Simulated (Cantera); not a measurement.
# Stirred combustor or abatement burner

A perfectly stirred reactor is fed with 8.12 % C₂H₄, 19.3 % O₂, 72.6 % N₂, equivalence ratio 1.3, at 14.0 bar; it is adiabatic with a 325 K inlet, and is followed from long to short residence time, starting on the burning branch (τ in s: 0.068, 0.029, 0.012, 0.0052, 0.0022, 0.00095, 0.0004, 0.00017, 7.3e-05, 3.1e-05, 1.3e-05).

Detailed kinetics in Cantera: GRI-Mech 3.0 (53 species, 325 reactions). GRI-Mech 3.0 was tuned for natural gas; its chemistry of ethylene as a main component is partial and can be far from experiment. The pressure lies above the range GRI-Mech 3.0 was tuned for (to about 10 atm).

```tsv
τ (s)	T (K)	x C₂H₄	x O₂	x H₂	x CH₄	x CH₂	x NO
0.068	2371	5.15e-7	4.56e-5	0.0216	2.15e-6	5.81e-8	0.000226
0.029	2370	1.13e-6	6.86e-5	0.0216	4.17e-6	1.31e-7	0.000258
0.012	2367	2.43e-6	0.000116	0.0216	7.25e-6	2.92e-7	0.000303
0.0052	2363	4.75e-6	0.000202	0.0216	1.07e-5	6.04e-7	0.000353
0.0022	2357	9.04e-6	0.000359	0.0216	1.42e-5	1.22e-6	0.000404
0.00095	2348	1.65e-5	0.000629	0.0216	1.75e-5	2.32e-6	0.000448
0.00040	2334	3.02e-5	0.00111	0.0217	2.14e-5	4.34e-6	0.000481
0.00017	2314	5.55e-5	0.00194	0.0219	2.70e-5	7.83e-6	0.000490
7.3e-5	2284	0.000104	0.00334	0.0221	3.68e-5	1.37e-5	0.000467
3.1e-5	2240	0.000210	0.00582	0.0224	5.87e-5	2.42e-5	0.000397
1.3e-5	2169	0.000493	0.0108	0.0226	0.000123	4.36e-5	0.000268
```
x: mole fraction; the columns are a selection and need not sum to one.
